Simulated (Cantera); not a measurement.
A Cantera script and what it prints.

```python
import numpy as np
import cantera as ct

gas_names = """
    NO2 ZrO2 N2O N2 O
""".split()
cond_names = """
    Zr(a) Zr(b) Zr(L) ZrO2(a) ZrO2(b) ZrO2(L) ZrN(s) ZrN(L)
""".split()


def load(file, names, dense=False):
    # The tables refer to 1 bar. Condensed volumes are neglected.
    table = {s.name: s for s in ct.Species.list_from_file(file)}
    out = []
    for n in names:
        d = dict(table[n].input_data)
        d["thermo"] = dict(d["thermo"], **{"reference-pressure": 1e5})
        if dense:
            d["equation-of-state"] = {"model": "constant-volume", "density": "1e6 g/cm^3"}
        out.append(ct.Species.from_dict(d))
    return out


species = {s.name: s for s in load("nasa_gas.yaml", gas_names) + load("nasa_condensed.yaml", cond_names)}
# Each term lists the table entries of one substance; the one whose range holds T is used.
reactions = {
    '4 NO2(g) + 3 Zr = 3 ZrO2(g) + 2 N2O(g)':
        [(-4, ['NO2']), (-3, ['Zr(a)', 'Zr(b)', 'Zr(L)']), (3, ['ZrO2']), (2, ['N2O'])],
    '2 ZrO2 + N2(g) = 4 O(g) + 2 ZrN':
        [(-2, ['ZrO2(a)', 'ZrO2(b)', 'ZrO2(L)']), (-1, ['N2']), (4, ['O']), (2, ['ZrN(s)', 'ZrN(L)'])],
}


def pick(names, T):
    return next(species[n] for n in names if species[n].thermo.min_temp <= T <= species[n].thermo.max_temp)


results = []
for label, terms in reactions.items():
    print(label)
    print("     T/K   dH/kJ  dS/(J/K)   dG/kJ   log10 K")
    for T in [300, 2050, 2100, 2150, 2200, 2250, 2300]:
        used = [(nu, pick(names, T)) for nu, names in terms]
        dH = sum(nu * s.thermo.h(T) for nu, s in used) / 1e6
        dS = sum(nu * s.thermo.s(T) for nu, s in used) / 1e3
        dG = dH - T * dS / 1e3
        logK = -dG * 1e6 / (ct.gas_constant * T * np.log(10))
        results.append((label, T, dH, dS, dG, logK, [s.name for _, s in used]))
        print(f"{T:8g} {dH:8.1f} {dS:8.1f} {dG:8.1f} {logK:8.2f}")
```

Output:

```
4 NO2(g) + 3 Zr = 3 ZrO2(g) + 2 N2O(g)
     T/K   dH/kJ  dS/(J/K)   dG/kJ   log10 K
     300   -832.2    183.9   -887.3   154.49
    2050   -883.3    139.8  -1170.0    29.81
    2100   -885.5    138.8  -1176.9    29.27
    2150   -951.0    108.0  -1183.1    28.74
    2200   -954.2    106.5  -1188.5    28.22
    2250   -957.4    105.1  -1193.7    27.71
    2300   -960.6    103.6  -1199.0    27.23
2 ZrO2 + N2(g) = 4 O(g) + 2 ZrN
     T/K   dH/kJ  dS/(J/K)   dG/kJ   log10 K
     300   2461.2    429.9   2332.2  -406.07
    2050   2468.1    444.6   1556.6   -39.66
    2100   2469.1    445.1   1534.3   -38.16
    2150   2470.2    445.6   1512.1   -36.74
    2200   2471.2    446.1   1489.8   -35.37
    2250   2472.3    446.6   1467.5   -34.07
    2300   2473.4    447.1   1445.1   -32.82
```

Source: NASA polynomial tables (part measured, part estimated), evaluated in Cantera. ZrN: taken at fixed stoichiometry. Condensed species are held in their standard states even where they would react or evaporate.
